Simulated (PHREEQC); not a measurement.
Reverse-osmosis permeate: speciation

A made-up water analysis in mmol/kgw, 25 °C, pH 6.56, pe 11.6:

| constituent | mmol/kgw |
|---|---|
| Na | 0.022 |
| K | 0.114 |
| Ca | 0.0239 |
| Mg | 0.162 |
| Cl | 0.102 |
| S(6) | 0.0694 |
| Alkalinity (meq/kgw) | 0.267 |
| N(5) | 0.0047 |
| O(0) (counted as O atoms) | 0.0145 |
| Si | 0.000204 |
| B | 0.00988 |
| Zn | 5.35e-05 |

Valence states are taken as typed.

Computed with PHREEQC (ion-association model, phreeqc.dat).

### Question
Give the saturation index SI = log(IAP/K) of SiO2(a) (SiO2), Chalcedony (SiO2), before anything precipitates. Which could form?

### Answer
SiO2(a) -3.98; Chalcedony -3.14. All of them are undersaturated. (pH 6.56.)
